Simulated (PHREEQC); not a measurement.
PHREEQC input (ion-association model, phreeqc.dat):

```
SOLUTION 1
  temp 25
  units mol/kgw
  pH 7 charge
  F 0.106408
  N(-3) 0.053136
  Si 6.8e-05
  B 0.00027
  S(6) 0.003
END
```

Output:

```
Initial solution 1.

-----------------------------Solution composition------------------------------

	Elements           Molality       Moles

	B                 2.700e-04   2.700e-04
	F                 1.064e-01   1.064e-01
	N(-3)             5.314e-02   5.314e-02
	S(6)              3.000e-03   3.000e-03
	Si                6.800e-05   6.800e-05

----------------------------Description of solution----------------------------

                                       pH  =   2.990      Charge balance
                                       pe  =   4.000
    Specific Conductance (µS/cm,  25°C)  = 5929
                        Density (g/cm³)  =   0.99861
                               Volume (L)  =   1.00472
                        Activity of water  =   0.997
                 Ionic strength (mol/kgw)  =   5.598e-02
                       Mass of water (kg)  =   1.000e+00
                 Total alkalinity (eq/kg)  =  -5.927e-02
                       Temperature (°C)  =  25.00
                  Electrical balance (eq)  =   1.762e-18
 Percent error, 100*(Cat-|An|)/(Cat+|An|)  =   0.00
                               Iterations  =  18
                                  Total H  = 1.112832e+02
                                  Total O  = 5.551822e+01

----------------------------Distribution of species----------------------------

                                               Log       Log       Log    mole V
   Species          Molality    Activity  Molality  Activity     Gamma  cm³/mol

   H+              1.205e-03   1.023e-03    -2.919    -2.990    -0.071      0.00
   OH-             1.227e-11   9.864e-12   -10.911   -11.006    -0.095     -3.85
   H2O             5.551e+01   9.974e-01     1.744    -0.001     0.000     18.07
B             2.700e-04
   BF4-            2.680e-04   2.183e-04    -3.572    -3.661    -0.089     (0)
   BF3OH-          1.973e-06   1.607e-06    -5.705    -5.794    -0.089     (0)
   BF2(OH)2-       5.397e-08   4.396e-08    -7.268    -7.357    -0.089     (0)
   H3BO3           9.392e-10   9.513e-10    -9.027    -9.022     0.006     39.23
   BF(OH)3-        1.511e-11   1.231e-11   -10.821   -10.910    -0.089     (0)
   H2BO3-          6.566e-16   5.349e-16   -15.183   -15.272    -0.089     (0)
F             1.064e-01
   HF              4.923e-02   4.987e-02    -1.308    -1.302     0.006     12.50
   F-              4.042e-02   3.249e-02    -1.393    -1.488    -0.095     -1.12
   HF2-            7.632e-03   6.218e-03    -2.117    -2.206    -0.089     22.25
   BF4-            2.680e-04   2.183e-04    -3.572    -3.661    -0.089     (0)
   SiF6-2          6.800e-05   3.054e-05    -4.167    -4.515    -0.348     43.34
   BF3OH-          1.973e-06   1.607e-06    -5.705    -5.794    -0.089     (0)
   BF2(OH)2-       5.397e-08   4.396e-08    -7.268    -7.357    -0.089     (0)
   BF(OH)3-        1.511e-11   1.231e-11   -10.821   -10.910    -0.089     (0)
H(0)          1.464e-17
   H2              7.320e-18   7.415e-18   -17.135   -17.130     0.006     28.61
N(-3)         5.314e-02
   NH4+            5.248e-02   4.159e-02    -1.280    -1.381    -0.101     18.12
   NH4SO4-         6.538e-04   5.326e-04    -3.185    -3.274    -0.089     37.94
   NH3             2.286e-08   2.316e-08    -7.641    -7.635     0.006     24.42
O(0)          0.000e+00
   O2              0.000e+00   0.000e+00   -58.128   -58.123     0.006     30.40
S(6)          3.000e-03
   SO4-2           2.225e-03   9.941e-04    -2.653    -3.003    -0.350     15.29
   NH4SO4-         6.538e-04   5.326e-04    -3.185    -3.274    -0.089     37.94
   HSO4-           1.214e-04   9.892e-05    -3.916    -4.005    -0.089     40.47
Si            6.800e-05
   SiF6-2          6.800e-05   3.054e-05    -4.167    -4.515    -0.348     43.34
   H4SiO4          1.527e-14   1.547e-14   -13.816   -13.811     0.006     52.08
   H3SiO4-         2.754e-21   2.228e-21   -20.560   -20.652    -0.092     28.17
   H2SiO4-2        3.240e-31   1.481e-31   -30.489   -30.829    -0.340     (0)

------------------------------Saturation indices-------------------------------

  Phase               SI** log IAP   log K(298 K,   1 atm)

  Chalcedony      -10.26    -13.81   -3.55  SiO2
  H2(g)           -14.03    -17.13   -3.10  H2
  H2O(g)           -1.50     -0.00    1.50  H2O
  NH3(g)           -9.43     -7.64    1.80  NH3
  O2(g)           -55.23    -58.12   -2.89  O2
  Quartz           -9.83    -13.81   -3.98  SiO2
  SiO2(a)         -11.10    -13.81   -2.71  SiO2

**For a gas, SI = log10(fugacity). Fugacity = pressure * phi / 1 atm.
  For ideal gases, phi = 1.
```

No solid was allowed to form. SiF6-2 is the database's only silicon fluoride. Real BF4- forms and hydrolyses slowly; the run takes it at equilibrium. Rows of some solids may be left out of the saturation table. The pe isn't typed and stays at its default of 4, so the indices of metals, sulfur and redox gases mean little. The printed conductance leaves out ions that have no diffusion coefficient in the database.
